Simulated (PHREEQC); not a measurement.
Predominance of Pb at 25 °C: total Pb 8e-06 mol/kgw, in an inert sodium salt; pH is set by adding NaOH or an inert acid, and the ionic strength runs from 0.10 to 0.63 mol/kgw over the map. No CO2 enters from the air. The second axis is log10 of total S(6) in mol/kgw; Pb is present as Pb, under 0.21 atm of O2. The run lets Litharge, Anglesite, Larnakite precipitate or redissolve, and no other solid.  Each point names the form that holds most of the Pb.

The numbers come from PHREEQC with the ion-association model, wateq4f.dat.

Question: Which form predominates at each of these points? (1) pH 9, log total S(6) -2.4; (2) pH 4.33, log total S(6) -5.4; (3) pH 4.33, log total S(6) -0.9; (4) pH 3, log total S(6) -0.9; (5) pH 9, log total S(6) -4.9; (6) pH 8.33, log total S(6) -2.9; (7) pH 5, log total S(6) -5.4.

Answer: (1) Larnakite (solid); (2) Pb+2; (3) PbSO4 (aq); (4) PbSO4 (aq); (5) PbOH+; (6) Larnakite (solid); (7) Pb+2.

Phases and species missing from the database can't appear, and slow reactions may keep a real system off this map.
